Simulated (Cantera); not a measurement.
An isothermal, constant-pressure homogeneous reactor starts with CH₄ : CO₂ : H₂ = 1 : 0.69 : 0.12 (molar parts), at 1923 K and 1.68 atm.

Cantera simulation using GRI-Mech 3.0 (53 species, 325 reactions); the numbers are that mechanism's predictions, not measurements.

x: mole fraction; the columns are a selection and need not sum to one.

```csv
t (s),x CH₄,x CO₂,x H₂,x CH₂O,x CO,x H₂O₂,x O
3.00e-5,0.503,0.372,0.0973,0.000101,0.00197,<1e-12,9.43e-10
0.000147,0.309,0.309,0.261,6.20e-5,0.0207,1.19e-12,(withheld)
0.000721,0.113,0.175,0.376,1.81e-5,0.105,6.52e-12,(withheld)
0.00353,0.0268,0.0361,0.369,4.37e-6,0.239,2.09e-11,(withheld)
0.0173,0.0156,0.0178,0.445,1.19e-6,0.306,6.36e-12,(withheld)
0.0849,0.00788,0.00510,0.525,2.47e-7,0.371,<1e-12,(withheld)
0.416,0.00378,0.000182,0.556,1.55e-7,0.395,<1e-12,4.10e-11
2.04,0.00357,7.59e-7,0.557,1.54e-7,0.396,<1e-12,<1e-12
10.0,0.00357,7.59e-7,0.557,1.54e-7,0.396,<1e-12,<1e-12
```

Task: What belongs in the gaps?

Result: 
- 0.000147, x O: 1.67e-9
- 0.000721, x O: 2.62e-9
- 0.00353, x O: 4.64e-9
- 0.0173, x O: 3.17e-9
- 0.0849, x O: 1.06e-9
